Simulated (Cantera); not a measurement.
What does this Cantera script print?

```python
import numpy as np
import cantera as ct

gas = ct.Solution("gri30.yaml")
gas.TPX = 1775, 1000000, {'CH4': 1, 'H2O': 0.6}
inlet = ct.Reservoir(gas, clone=True)

reactor = ct.IdealGasConstPressureReactor(gas, energy="off", clone=False)
exhaust = ct.Reservoir(gas, clone=True)
tau = [2.3, 1.1, 0.54, 0.26, 0.13, 0.063, 0.031, 0.015, 0.0074, 0.0036][0]
for a, b in ((inlet, reactor), (reactor, exhaust)):
    ct.MassFlowController(a, b, mdot=lambda t: reactor.mass / tau)
net = ct.ReactorNet([reactor])
show = ['CH4', 'H2O', 'CO2', 'H2O2', 'CH2CO', 'C2H4']

rows = []
print(f"{'tau/s':>10s}{'T/K':>9s}" + "".join(f"{s:>11s}" for s in show))
for tau in [2.3, 1.1, 0.54, 0.26, 0.13, 0.063, 0.031, 0.015, 0.0074, 0.0036]:
    net.initial_time = 0.0
    net.advance(30 * tau)
    before = gas.X
    net.advance(40 * tau)
    drift = np.max(np.abs(gas.X - before) / (gas.X + 1e-9))
    rows.append([gas.T, *gas[show].X, drift])
    print(f"{tau:10.3e}{gas.T:9.1f}" + "".join(f"{x:11.3e}" for x in gas[show].X))
```

Output:

```
     tau/s      T/K        CH4        H2O        CO2       H2O2      CH2CO       C2H4
 2.300e+00   1775.0  7.447e-02  2.070e-02  1.502e-03  2.169e-14  3.700e-06  6.744e-03
 1.100e+00   1775.0  7.867e-02  3.512e-02  2.422e-03  6.359e-14  4.942e-06  7.695e-03
 5.400e-01   1775.0  8.383e-02  5.474e-02  3.496e-03  1.584e-13  7.056e-06  8.957e-03
 2.600e-01   1775.0  9.007e-02  8.094e-02  4.592e-03  3.578e-13  1.067e-05  1.056e-02
 1.300e-01   1775.0  9.690e-02  1.108e-01  5.340e-03  6.953e-13  1.589e-05  1.223e-02
 6.300e-02   1775.0  1.057e-01  1.456e-01  5.504e-03  1.247e-12  2.335e-05  1.388e-02
 3.100e-02   1775.0  1.180e-01  1.804e-01  4.903e-03  1.980e-12  3.201e-05  1.508e-02
 1.500e-02   1775.0  1.378e-01  2.137e-01  3.676e-03  2.849e-12  4.062e-05  1.559e-02
 7.400e-03   1775.0  1.683e-01  2.420e-01  2.318e-03  3.710e-12  4.676e-05  1.528e-02
 3.600e-03   1775.0  2.138e-01  2.667e-01  1.190e-03  4.583e-12  4.937e-05  1.444e-02
```

Model: GRI-Mech 3.0 (53 species, 325 reactions), integrated in Cantera. GRI-Mech 3.0 stops at C3 and has no aromatics, soot or wall deposition, so with more carbon than oxygen in the feed, carbon stays in small species such as C2H2 where larger ones or solid carbon would form.
